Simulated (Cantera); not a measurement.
## SiCl4 + O3 + N2 + O2 (silicon oxide and oxynitride deposition)

A closed system holds: 1 mol SiCl4, 0.31 mol O3, 1.2 mol N2, 1.9 mol O2.

Cantera equilibrium calculation (NASA polynomials, part measured and part estimated; ideal gas, pure solids and liquids). Candidate condensed phases: Si, SiO2, Si2N2O, Si3N4; 23 gas species. The tables' values for SiCl3 are old estimates. The tables hold silica as quartz up to 1696 K and as liquid above; real silica turns to tridymite and cristobalite and melts near 1996 K. Equilibrium is a limit: real reactors are often held back by kinetics, nucleation or transport.

**Question.** Map the stable condensed phases over T = 1423, 1473, 1523, 1573, 1623, 1673, 1723, 1773, 1823, 1873, 1923, 1973, 2023, 2073 K and P in Pa = 5, 13, 36, 98, 260, 710, 1900, 5100, 14000, 37000, 100000.

**Answer.** 
```
T in K \ P in Pa
              5     13     36     98    260    710   1900   5100  14000  37000 100000
   2073       A      A      B      B      B      B      B      B      B      B      B
   2023       A      B      B      B      B      B      B      B      B      B      B
   1973       B      B      B      B      B      B      B      B      B      B      B
   1923       B      B      B      B      B      B      B      B      B      B      B
   1873       B      B      B      B      B      B      B      B      B      B      B
   1823       B      B      B      B      B      B      B      B      B      B      B
   1773       B      B      B      B      B      B      B      B      B      B      B
   1723       B      B      B      B      B      B      B      B      B      B      B
   1673       B      B      B      B      B      B      B      B      B      B      B
   1623       B      B      B      B      B      B      B      B      B      B      B
   1573       B      B      B      B      B      B      B      B      B      B      B
   1523       B      B      B      B      B      B      B      B      B      B      B
   1473       B      B      B      B      B      B      B      B      B      B      B
   1423       B      B      B      B      B      B      B      B      B      B      B
```
A: gas only; B: SiO2.
